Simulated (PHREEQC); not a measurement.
0.023 mol of Quartz (SiO2) reacts with 1 kg of water holding 0.0085 mol/kgw NaCl at 80 °C by the database's rate law, with 0.47 m² per mol, salt factor 14. O2 is buffered at 0.21 atm. CO2 is held at log p = -1.5 (atm). The run lets Halite precipitate or redissolve, and no other solid.

Base run: PHREEQC, ion-association model, phreeqc.dat. Each further column changes one thing. The table gives dissolved Si (mol/kgw).

| time (s) | base | surface area ten times larger | temperature from 80 to 95 °C |
|---|---|---|---|
| 4380000 | 3.82e-6 | 3.69e-5 | 1.33e-5 |
| 8750000 | 7.62e-6 | … | 2.63e-5 |
| 1.31e7 | 1.14e-5 | 0.000103 | 3.90e-5 |
| 1.75e7 | 1.51e-5 | 0.000132 | 5.15e-5 |
| 2.62e7 | 2.25e-5 | 0.000184 | 7.58e-5 |
| 3.06e7 | 2.61e-5 | 0.000208 | … |
| 3.50e7 | 2.98e-5 | 0.000229 | … |
| 3.94e7 | 3.34e-5 | … | 0.000111 |
| 4.38e7 | 3.69e-5 | 0.000268 | 0.000122 |
| 4.81e7 | 4.05e-5 | 0.000285 | 0.000133 |
| 5.69e7 | 4.75e-5 | 0.000316 | 0.000154 |
| 6.12e7 | 5.09e-5 | 0.000329 | 0.000164 |
| 6.56e7 | 5.44e-5 | 0.000342 | 0.000175 |
| 7.00e7 | 5.78e-5 | 0.000354 | 0.000184 |

Question: Complete the blanks.

Answer: 
- 8750000, surface area ten times larger: 7.11e-5
- 3.06e7, temperature from 80 to 95 °C: 8.76e-5
- 3.50e7, temperature from 80 to 95 °C: 9.93e-5
- 3.94e7, surface area ten times larger: 0.000249

Constants without temperature data keep their 25 °C values here.
